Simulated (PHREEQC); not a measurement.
Part of a PHREEQC output (ion-association model, wateq4f.dat) (species under 1e-09 mol/kgw left out):

```
Initial solution 1.

-----------------------------Solution composition------------------------------

	Elements           Molality       Moles

	C(4)              6.878e-04   6.878e-04  Equilibrium with CO2(g)
	Cs                1.960e-04   1.960e-04
	N(-3)             8.800e-02   8.800e-02
	S(-2)             8.800e-02   8.800e-02
	S(6)              9.800e-05   9.800e-05

----------------------------Description of solution----------------------------

                                       pH  =   8.050      Charge balance
                                       pe  =   4.000
                        Activity of water  =   0.997
                 Ionic strength (mol/kgw)  =   8.401e-02
                       Mass of water (kg)  =   1.000e+00
                 Total alkalinity (eq/kg)  =   8.800e-02
                       Total CO2 (mol/kg)  =   6.878e-04
                       Temperature (°C)  =  25.00
                  Electrical balance (eq)  =  -1.308e-16
 Percent error, 100*(Cat-|An|)/(Cat+|An|)  =  -0.00
                               Iterations  =  14
                                  Total H  = 1.114538e+02
                                  Total O  = 5.550866e+01

---------------------------------Redox couples---------------------------------

	Redox couple             pe  Eh (volts)

	S(-2)/S(6)          -5.2644     -0.3114

----------------------------Distribution of species----------------------------

                                               Log       Log       Log    mole V
   Species          Molality    Activity  Molality  Activity     Gamma  cm³/mol

   OH-             1.445e-06   1.119e-06    -5.840    -5.951    -0.111     (0)
   H+              1.071e-08   8.917e-09    -7.970    -8.050    -0.080      0.00
   H2O             5.551e+01   9.970e-01     1.744    -0.001     0.000     18.07
C(4)          6.878e-04
   HCO3-           6.703e-04   5.354e-04    -3.174    -3.271    -0.098     (0)
   CO2             1.056e-05   1.077e-05    -4.976    -4.968     0.008     (0)
   CO3-2           6.920e-06   2.816e-06    -5.160    -5.550    -0.391     (0)
Cs            1.960e-04
   Cs+             1.960e-04   1.551e-04    -3.708    -3.809    -0.102     (0)
N(-3)         8.800e-02
   NH4+            8.374e-02   6.625e-02    -1.077    -1.179    -0.102     (0)
   NH3             4.234e-03   4.234e-03    -2.373    -2.373     0.000     (0)
   NH4SO4-         2.918e-05   2.317e-05    -4.535    -4.635    -0.100     (0)
S(-2)         8.800e-02
   HS-             8.308e-02   6.436e-02    -1.081    -1.191    -0.111     (0)
   H2S             4.922e-03   5.018e-03    -2.308    -2.300     0.008     (0)
   S-2             2.193e-06   8.717e-07    -5.659    -6.060    -0.401     (0)
S(6)          9.800e-05
   SO4-2           6.882e-05   2.715e-05    -4.162    -4.566    -0.404     (0)
   NH4SO4-         2.918e-05   2.317e-05    -4.535    -4.635    -0.100     (0)

------------------------------Saturation indices-------------------------------

  Phase               SI** log IAP   log K(298 K,   1 atm)

  CO2(g)           -3.50     -4.97   -1.47  CO2
  H2(g)           -24.10    -27.25   -3.15  H2
  H2O(g)           -1.51     -0.00    1.51  H2O
  H2S(g)           -1.30     -2.30   -1.00  H2S
  NH3(g)           -4.14     -2.37    1.77  NH3
  O2(g)           -34.99    -37.88   -2.89  O2
  Sulfur           16.97      1.94  -15.03  S

**For a gas, SI = log10(fugacity). Fugacity = pressure * phi / 1 atm.
  For ideal gases, phi = 1.
```

Q: What share of the N does its main species hold, and what mean charge does dissolved N carry?

A: NH4+ holds 95 % of the N; over all its species the charge per N is 0.95.

No solid was allowed to form. The polysulfide entries of wateq4f.dat were taken out for this run. Rows of some solids may be left out of the saturation table. The pe isn't typed and stays at its default of 4, so the indices of metals, sulfur and redox gases mean little.
